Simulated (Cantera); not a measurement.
Input (Python, Cantera):

```python
import numpy as np
import cantera as ct

gas = ct.Solution("gri30.yaml")
gas.TPX = 1350, 220000, {'C2H4': 0.0069, 'O2': 0.0041, 'N2': 1}
reactor = ct.IdealGasConstPressureReactor(gas, energy="off", clone=False)
net = ct.ReactorNet([reactor])
net.rtol, net.atol = 1e-08, 1e-18
show = ['C2H4', 'O2', 'CO', 'H2O', 'HO2']
times = np.geomspace(8e-06, 20, 9)

steps = ct.SolutionArray(gas, extra=["t"])
rows = []
print(f"{'t/s':>10s}{'T/K':>9s}{'P/Pa':>11s}" + "".join(f"{s:>11s}" for s in show))
for t in times:
    while net.time < t:
        t_next = net.step()
        steps.append(gas.state, t=t_next)
    rows.append([np.interp(t, steps.t, y) for y in (steps.T, steps.P, *steps(*show).X.T)])
    print(f"{t:10.3e}{rows[-1][0]:9.1f}{rows[-1][1]:11.4g}" + "".join(f"{x:11.3e}" for x in rows[-1][2:]))
rate = np.gradient(steps.T, steps.t)
print("integrator steps:", len(steps.t))
if steps.T.max() > steps.T[0] + 200:
    print(f"time of steepest temperature rise: {steps.t[rate.argmax()]:.4e} s")
gas.TPX = 1350, 220000, {'C2H4': 0.0069, 'O2': 0.0041, 'N2': 1}
gas.equilibrate("TP")
print(f"equilibrium (TP): T = {gas.T:.1f} K  " + "  ".join(f"{s} {gas[s].X[0]:.3e}" for s in show))
```

It prints:

```
       t/s      T/K       P/Pa       C2H4         O2         CO        H2O        HO2
 8.000e-06   1350.0    2.2e+05  6.825e-03  4.055e-03  2.008e-11  3.274e-12  5.727e-12
 5.045e-05   1350.0    2.2e+05  6.825e-03  4.055e-03  1.900e-09  6.127e-10  5.546e-10
 3.181e-04   1350.0    2.2e+05  5.576e-03  3.402e-03  6.092e-04  2.897e-04  6.640e-06
 2.006e-03   1350.0    2.2e+05  2.271e-03  1.149e-03  3.676e-03  1.562e-03  7.557e-07
 1.265e-02   1350.0    2.2e+05  7.737e-04  3.450e-04  4.773e-03  2.068e-03  1.212e-07
 7.976e-02   1350.0    2.2e+05  1.783e-04  8.463e-05  5.086e-03  2.237e-03  1.557e-08
 5.030e-01   1350.0    2.2e+05  7.594e-05  1.179e-05  5.153e-03  2.265e-03  8.790e-10
 3.172e+00   1350.0    2.2e+05  7.146e-05  1.296e-07  5.129e-03  2.219e-03  6.107e-12
 2.000e+01   1350.0    2.2e+05  7.433e-05  2.442e-16  5.007e-03  2.001e-03  1.431e-19
integrator steps: 2101
equilibrium (TP): T = 1350.0 K  C2H4 4.941e-06  O2 1.752e-26  CO 8.025e-03  H2O 1.007e-08  HO2 3.547e-30
```

Cantera simulation using GRI-Mech 3.0 (53 species, 325 reactions); the numbers are that mechanism's predictions, not measurements. GRI-Mech 3.0 was tuned for natural gas; its chemistry of ethylene as a main component is partial and can be far from experiment. GRI-Mech 3.0 stops at C3 and has no aromatics, soot or wall deposition, so with more carbon than oxygen in the feed, carbon stays in small species such as C2H2 where larger ones or solid carbon would form.
